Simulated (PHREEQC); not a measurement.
PHREEQC input (ion-association model, phreeqc.dat):

```
SOLUTION_MASTER_SPECIES
  Tma  Tma+  0  Tma  74.145  # tetramethylammonium, taken as a free cation
SOLUTION_SPECIES
  Tma+ = Tma+
    -log_k 0
    -gamma 4.0 0
SOLUTION 1
  temp 55
  units mol/kgw
  pH 7 charge
  F 0.0622
  Tma 0.0042
  Cl 0.078
END
```

Output:

```
Initial solution 1.

-----------------------------Solution composition------------------------------

	Elements           Molality       Moles

	Cl                7.800e-02   7.800e-02
	F                 6.220e-02   6.220e-02
	Tma               4.200e-03   4.200e-03

----------------------------Description of solution----------------------------

                                       pH  =   1.210      Charge balance
                                       pe  =   4.000
    Specific Conductance (µS/cm,  55°C)  = 47477
                        Density (g/cm³)  =   0.98781
                               Volume (L)  =   1.01679
                        Activity of water  =   0.996
                 Ionic strength (mol/kgw)  =   7.863e-02
                       Mass of water (kg)  =   1.000e+00
                 Total alkalinity (eq/kg)  =  -1.360e-01
                       Temperature (°C)  =  55.00
                  Electrical balance (eq)  =   6.242e-10
 Percent error, 100*(Cat-|An|)/(Cat+|An|)  =   0.00
                               Iterations  =   9
                                  Total H  = 1.111484e+02
                                  Total O  = 5.550622e+01

----------------------------Distribution of species----------------------------

                                               Log       Log       Log    mole V
   Species          Molality    Activity  Molality  Activity     Gamma  cm³/mol

   H+              7.443e-02   6.159e-02    -1.128    -1.210    -0.082      0.00
   OH-             1.540e-12   1.184e-12   -11.813   -11.927    -0.114     -3.46
   H2O             5.551e+01   9.963e-01     1.744    -0.002     0.000     18.28
Cl            7.800e-02
   Cl-             7.800e-02   6.031e-02    -1.108    -1.220    -0.112     18.46
F             6.220e-02
   HF              6.143e-02   6.256e-02    -1.212    -1.204     0.008     13.45
   F-              4.978e-04   3.828e-04    -3.303    -3.417    -0.114     -1.33
   HF2-            1.336e-04   1.048e-04    -3.874    -3.980    -0.106     22.94
H(0)          4.021e-14
   H2              2.011e-14   2.047e-14   -13.697   -13.689     0.008     28.58
O(0)          0.000e+00
   O2              0.000e+00   0.000e+00   -56.217   -56.209     0.008     32.16
Tma           4.200e-03
   Tma+            4.200e-03   3.259e-03    -2.377    -2.487    -0.110     (0)

------------------------------Saturation indices-------------------------------

  Phase               SI** log IAP   log K(328 K,   1 atm)

  H2(g)           -10.55    -13.69   -3.14  H2
  H2O(g)           -0.81     -0.00    0.81  H2O
  O2(g)           -53.16    -56.21   -3.05  O2

**For a gas, SI = log10(fugacity). Fugacity = pressure * phi / 1 atm.
  For ideal gases, phi = 1.
```

Precipitation was switched off in this run. (CH3)4N+ isn't in the database: it is added as a free cation with an ion size of 4 Å. At this temperature some constants are extrapolated from 25 °C, and those without enthalpy data are left unchanged. Rows of some solids may be left out of the saturation table. The pe isn't typed and stays at its default of 4, so the indices of metals, sulfur and redox gases mean little. The printed conductance leaves out ions that have no diffusion coefficient in the database. Solids whose constants lack an enthalpy keep their 25 °C log K in the table.
